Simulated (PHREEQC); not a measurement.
A solution holds 0.0042 mol/kgw Cs2SO4 and 0.0007 mol/kgw BaCl2, at 90 °C. Closed to the air; pH follows from the charge balance.

All values are PHREEQC results (ion-association model, wateq4f.dat), not measurements.

```yaml
ionic_strength: 0.0136 mol/kgw
```

```csv
species,molality,activity,log γ
Cs+,0.00840,0.00734,-0.059
SO4-2,0.00392,0.00232,-0.228
Cl-,0.00140,0.00122,-0.060
Ba+2,0.000415,0.000246,-0.228
BaSO4,0.000285,0.000286,0.001
OH-,1.04e-6,9.05e-7,-0.060
HSO4-,5.78e-7,5.06e-7,-0.058
H+,4.60e-7,4.10e-7,-0.050
```

This is a speciation only: nothing precipitates in the calculation. Examples of supersaturated solids here: Barite. Others may be too. Species that the database lacks are ignored. Constants without temperature data keep their 25 °C values here.
